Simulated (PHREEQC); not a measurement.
Predominance of Cd at 25 °C: total Cd 0.001 mol/kgw, Cl 0.00032, in an inert sodium salt; pH is set by adding NaOH or an inert acid, and the ionic strength runs from 0.11 to 0.54 mol/kgw over the map. No CO2 enters from the air. The second axis is log10 of total C(4) in mol/kgw; Cd is present as Cd, under 0.21 atm of O2. Only these solids could form: Cd(OH)2, Otavite, CdOHCl.  Each point names the form that holds most of the Cd.

Model: ion-association model, wateq4f.dat, run in PHREEQC.

```
log total C(4) | pH from 1 to 9 in steps of 0.5
    -1 | 1 1 1 1 1 1 1 1 2 2 2 2 2 2 2 2 2
 -1.33 | 1 1 1 1 1 1 1 1 2 2 2 2 2 2 2 2 2
 -1.67 | 1 1 1 1 1 1 1 1 1 2 2 2 2 2 2 2 2
    -2 | 1 1 1 1 1 1 1 1 1 2 2 2 2 2 2 2 2
 -2.33 | 1 1 1 1 1 1 1 1 1 2 2 2 2 2 2 2 2
 -2.67 | 1 1 1 1 1 1 1 1 1 1 2 2 2 2 2 2 2
    -3 | 1 1 1 1 1 1 1 1 1 1 2 2 2 2 2 2 2
 -3.33 | 1 1 1 1 1 1 1 1 1 1 1 1 1 1 1 1 2
 -3.67 | 1 1 1 1 1 1 1 1 1 1 1 1 1 1 1 1 3
    -4 | 1 1 1 1 1 1 1 1 1 1 1 1 1 1 1 1 3
 -4.33 | 1 1 1 1 1 1 1 1 1 1 1 1 1 1 1 1 3
 -4.67 | 1 1 1 1 1 1 1 1 1 1 1 1 1 1 1 1 3
    -5 | 1 1 1 1 1 1 1 1 1 1 1 1 1 1 1 1 3
```

Key: 1 = Cd+2, 2 = Otavite (solid), 3 = Cd(OH)2 (solid).

Phases and species missing from the database can't appear, and slow reactions may keep a real system off this map.
